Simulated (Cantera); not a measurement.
Dilute partial oxidation

An isothermal, constant-pressure homogeneous reactor starts with 0.604 % C2H4, 0.366 % O2, 99.0 % N2, equivalence ratio 4.9, at 925 K and 0.612 atm.

Model: GRI-Mech 3.0 (53 species, 325 reactions), integrated in Cantera. GRI-Mech 3.0 was tuned for natural gas; its chemistry of ethylene as a main component is partial and can be far from experiment. GRI-Mech 3.0 stops at C3 and has no aromatics, soot or wall deposition, so with more carbon than oxygen in the feed, carbon stays in small species such as C2H2 where larger ones or solid carbon would form. Below about 1000 K GRI-Mech 3.0 lacks low-temperature oxidation paths.

```tsv
t (s)	x C2H4	x O2	x N2O	x HCO	x CH3	x H2O
0.000100	0.00604	0.00366	<1e-12	<1e-12	<1e-12	<1e-12
0.000348	0.00604	0.00366	<1e-12	<1e-12	<1e-12	<1e-12
0.00121	0.00604	0.00366	<1e-12	<1e-12	<1e-12	<1e-12
0.00421	0.00604	0.00366	<1e-12	<1e-12	<1e-12	<1e-12
0.0146	0.00604	0.00366	<1e-12	<1e-12	<1e-12	<1e-12
0.0509	0.00604	0.00366	<1e-12	<1e-12	<1e-12	<1e-12
0.177	0.00604	0.00366	<1e-12	<1e-12	<1e-12	<1e-12
0.615	0.00604	0.00366	<1e-12	<1e-12	<1e-12	<1e-12
2.14	0.00604	0.00366	<1e-12	<1e-12	<1e-12	<1e-12
7.44	0.00604	0.00366	<1e-12	<1e-12	3.08e-12	6.96e-11
25.9	0.00328	2.54e-6	1.82e-10	5.09e-12	2.68e-8	0.00262
90.0	0.00325	1.24e-7	1.79e-10	<1e-12	5.49e-9	0.00262
```
x: mole fraction; the columns are a selection and need not sum to one.

Equilibrium at this temperature and pressure: C2H4 2.25e-5, O2 <1e-12, N2O <1e-12, HCO <1e-12, CH3 4.09e-10, H2O 7.26e-9 (gas phase only).
